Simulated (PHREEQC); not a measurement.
PHREEQC input (ion-association model, wateq4f.dat):

```
SOLUTION_SPECIES
  PO4-3 + 3H+ = H3PO4  # constants of phreeqc.dat
    -log_k 21.721
    -delta_h -10.1 kJ
SOLUTION 1
  temp 25
  units mol/kgw
  pH 7 charge
  P 0.013
  F 0.00053
  Na 0.02953
  Cl 0.029
END
```

Output (species under 1e-08 mol/kgw left out):

```
Initial solution 1.

-----------------------------Solution composition------------------------------

	Elements           Molality       Moles

	Cl                2.900e-02   2.900e-02
	F                 5.300e-04   5.300e-04
	Na                2.953e-02   2.953e-02
	P                 1.300e-02   1.300e-02

----------------------------Description of solution----------------------------

                                       pH  =   2.219      Charge balance
                                       pe  =   4.000
                        Activity of water  =   0.999
                 Ionic strength (mol/kgw)  =   3.651e-02
                       Mass of water (kg)  =   1.000e+00
                 Total alkalinity (eq/kg)  =  -1.300e-02
                       Temperature (°C)  =  25.00
                  Electrical balance (eq)  =  -4.471e-14
 Percent error, 100*(Cat-|An|)/(Cat+|An|)  =  -0.00
                               Iterations  =  10
                                  Total H  = 1.110514e+02
                                  Total O  = 5.555822e+01

----------------------------Distribution of species----------------------------

                                               Log       Log       Log    mole V
   Species          Molality    Activity  Molality  Activity     Gamma  cm³/mol

   H+              6.977e-03   6.045e-03    -2.156    -2.219    -0.062      0.00
   H2O             5.551e+01   9.987e-01     1.744    -0.001     0.000     18.07
Cl            2.900e-02
   Cl-             2.900e-02   2.416e-02    -1.538    -1.617    -0.079     (0)
F             5.300e-04
   HF              4.656e-04   4.696e-04    -3.332    -3.328     0.004     (0)
   F-              6.226e-05   5.179e-05    -4.206    -4.286    -0.080     (0)
   NaF             7.341e-07   7.403e-07    -6.134    -6.131     0.004     (0)
   H2F2            5.698e-07   5.746e-07    -6.244    -6.241     0.004     (0)
   HF2-            1.122e-07   9.332e-08    -6.950    -7.030    -0.080     (0)
Na            2.953e-02
   Na+             2.953e-02   2.484e-02    -1.530    -1.605    -0.075     (0)
   NaF             7.341e-07   7.403e-07    -6.134    -6.131     0.004     (0)
P             1.300e-02
   H2PO4-          7.444e-03   6.295e-03    -2.128    -2.201    -0.073     (0)
   H3PO4           5.556e-03   5.603e-03    -2.255    -2.252     0.004     (0)
   HPO4-2          1.280e-07   6.466e-08    -6.893    -7.189    -0.297     (0)

------------------------------Saturation indices-------------------------------

  Phase               SI** log IAP   log K(298 K,   1 atm)

  H2(g)           -12.44    -15.59   -3.15  H2
  H2O(g)           -1.51     -0.00    1.51  H2O
  Halite           -4.80     -3.22    1.58  NaCl
  O2(g)           -58.31    -61.21   -2.89  O2

**For a gas, SI = log10(fugacity). Fugacity = pressure * phi / 1 atm.
  For ideal gases, phi = 1.
```

Precipitation was switched off in this run. Complexes and solids missing from the database can't appear. H3PO4, which wateq4f.dat lacks, is added to it with the constant of phreeqc.dat. Rows of some solids may be left out of the saturation table. The pe isn't typed and stays at its default of 4, so the indices of metals, sulfur and redox gases mean little.
